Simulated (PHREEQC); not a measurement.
Part of a PHREEQC output (ion-association model, phreeqc.dat) (species under 1e-09 mol/kgw left out):

```
Initial solution 1.

-----------------------------Solution composition------------------------------

	Elements           Molality       Moles

	F                 2.418e-01   2.418e-01
	N(-3)             1.400e-03   1.400e-03
	S(6)              2.200e-01   2.200e-01
	Si                7.400e-05   7.400e-05

----------------------------Description of solution----------------------------

                                       pH  =   0.726      Charge balance
                                       pe  =   4.000
    Specific Conductance (µS/cm,  45°C)  = 109883
                        Density (g/cm³)  =   1.00455
                               Volume (L)  =   1.02179
                        Activity of water  =   0.988
                 Ionic strength (mol/kgw)  =   2.615e-01
                       Mass of water (kg)  =   1.000e+00
                 Total alkalinity (eq/kg)  =  -6.804e-01
                       Temperature (°C)  =  45.00
                  Electrical balance (eq)  =  -1.556e-14
 Percent error, 100*(Cat-|An|)/(Cat+|An|)  =  -0.00
                               Iterations  =  20
                                  Total H  = 1.116982e+02
                                  Total O  = 5.638622e+01

----------------------------Distribution of species----------------------------

                                               Log       Log       Log    mole V
   Species          Molality    Activity  Molality  Activity     Gamma  cm³/mol

   H+              2.404e-01   1.878e-01    -0.619    -0.726    -0.107      0.00
   H2O             5.551e+01   9.881e-01     1.744    -0.005     0.000     18.19
F             2.418e-01
   HF              2.386e-01   2.535e-01    -0.622    -0.596     0.026     13.21
   HF2-            9.210e-04   6.710e-04    -3.036    -3.173    -0.138     23.13
   F-              9.150e-04   6.189e-04    -3.039    -3.208    -0.170     -0.87
   SiF6-2          7.400e-05   1.921e-05    -4.131    -4.716    -0.586     45.31
N(-3)         1.400e-03
   NH4+            1.324e-03   8.551e-04    -2.878    -3.068    -0.190     18.63
   NH4SO4-         7.557e-05   5.505e-05    -4.122    -4.259    -0.138     42.71
S(6)          2.200e-01
   HSO4-           2.002e-01   1.459e-01    -0.699    -0.836    -0.138     41.67
   SO4-2           1.972e-02   4.998e-03    -1.705    -2.301    -0.596     18.15
   NH4SO4-         7.557e-05   5.505e-05    -4.122    -4.259    -0.138     42.71
Si            7.400e-05
   SiF6-2          7.400e-05   1.921e-05    -4.131    -4.716    -0.586     45.31

------------------------------Saturation indices-------------------------------

  Phase               SI** log IAP   log K(318 K,   1 atm)

  Chalcedony       -8.67    -12.00   -3.33  SiO2
  H2(g)            -9.55    -12.68   -3.13  H2
  H2O(g)           -1.03     -0.01    1.03  H2O
  NH3(g)          -12.42    -11.01    1.41  NH3
  O2(g)           -57.97    -60.97   -3.01  O2
  Quartz           -8.30    -12.00   -3.70  SiO2
  SiO2(a)          -9.45    -12.00   -2.56  SiO2

**For a gas, SI = log10(fugacity). Fugacity = pressure * phi / 1 atm.
  For ideal gases, phi = 1.
```

Task: What share of the N does its main species hold, and what mean charge does dissolved N carry?

Result: NH4+ holds 95 % of the N; over all its species the charge per N is 0.89.

No solid was allowed to form. Constants without temperature data keep their 25 °C values here. SiF6-2 is the database's only silicon fluoride. Rows of some solids may be left out of the saturation table. The pe isn't typed and stays at its default of 4, so the indices of metals, sulfur and redox gases mean little. Solids whose constants lack an enthalpy keep their 25 °C log K in the table.
